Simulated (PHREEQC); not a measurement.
Solution (33 °C): 7.2 mmol/kgw HI and 12 mmol/kgw NaHCO3. Closed to the air; pH follows from the charge balance.

Computed with PHREEQC (ion-association model, wateq4f.dat).

No solid was allowed to form.

Order these C species by the share of C that they hold, largest first: CO2, HCO3-, NaHCO3.

CO2 (60 %), HCO3- (40 %), NaHCO3 (0.21 %)

The pH is 6.09 and the ionic strength 0.0120 mol/kgw.
